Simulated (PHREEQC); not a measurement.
PHREEQC input (ion-association model, wateq4f.dat):

```
SOLUTION_SPECIES
  PO4-3 + 3H+ = H3PO4  # constants of phreeqc.dat
    -log_k 21.721
    -delta_h -10.1 kJ
SOLUTION 1
  temp 25
  units mol/kgw
  pH 7 charge
  P 0.011
  S(6) 0.0006
  As(5) 0.069
END
```

Output:

```
Initial solution 1.

-----------------------------Solution composition------------------------------

	Elements           Molality       Moles

	As(5)             6.900e-02   6.900e-02
	P                 1.100e-02   1.100e-02
	S(6)              6.000e-04   6.000e-04

----------------------------Description of solution----------------------------

                                       pH  =   1.736      Charge balance
                                       pe  =   4.000
                        Activity of water  =   0.998
                 Ionic strength (mol/kgw)  =   2.098e-02
                       Mass of water (kg)  =   1.000e+00
                 Total alkalinity (eq/kg)  =  -8.120e-02
                       Temperature (°C)  =  25.00
                  Electrical balance (eq)  =  -2.094e-16
 Percent error, 100*(Cat-|An|)/(Cat+|An|)  =  -0.00
                               Iterations  =  10
                                  Total H  = 1.112536e+02
                                  Total O  = 5.582862e+01

----------------------------Distribution of species----------------------------

                                               Log       Log       Log    mole V
   Species          Molality    Activity  Molality  Activity     Gamma  cm³/mol

   H+              2.071e-02   1.838e-02    -1.684    -1.736    -0.052      0.00
   OH-             6.290e-13   5.437e-13   -12.201   -12.265    -0.063     (0)
   H2O             5.551e+01   9.983e-01     1.744    -0.001     0.000     18.07
As(5)         6.900e-02
   H3AsO4          5.245e-02   5.270e-02    -1.280    -1.278     0.002     (0)
   H2AsO4-         1.655e-02   1.437e-02    -1.781    -1.843    -0.061     (0)
   HAsO4-2         9.514e-08   5.409e-08    -7.022    -7.267    -0.245     (0)
   AsO4-3          2.347e-17   6.588e-18   -16.629   -17.181    -0.552     (0)
H(0)          4.761e-15
   H2              2.380e-15   2.392e-15   -14.623   -14.621     0.002     (0)
O(0)          0.000e+00
   O2              0.000e+00   0.000e+00   -63.141   -63.139     0.002     (0)
P             1.100e-02
   H3PO4           7.719e-03   7.756e-03    -2.112    -2.110     0.002     (0)
   H2PO4-          3.281e-03   2.866e-03    -2.484    -2.543    -0.059     (0)
   HPO4-2          1.677e-08   9.681e-09    -7.775    -8.014    -0.239     (0)
   PO4-3           8.178e-19   2.374e-19   -18.087   -18.624    -0.537     (0)
S(6)          6.000e-04
   HSO4-           3.253e-04   2.828e-04    -3.488    -3.549    -0.061     (0)
   SO4-2           2.747e-04   1.582e-04    -3.561    -3.801    -0.240     (0)

------------------------------Saturation indices-------------------------------

  Phase               SI** log IAP   log K(298 K,   1 atm)

  As2O5(cr)       -10.78     -2.55    8.23  As2O5
  H2(g)           -11.47    -14.62   -3.15  H2
  H2O(g)           -1.51     -0.00    1.51  H2O
  O2(g)           -60.25    -63.14   -2.89  O2

**For a gas, SI = log10(fugacity). Fugacity = pressure * phi / 1 atm.
  For ideal gases, phi = 1.
```

This is a speciation only: nothing precipitates in the calculation. Complexes and solids missing from the database can't appear. H3PO4, which wateq4f.dat lacks, is added to it with the constant of phreeqc.dat. Rows of some solids may be left out of the saturation table. The pe isn't typed and stays at its default of 4, so the indices of metals, sulfur and redox gases mean little.
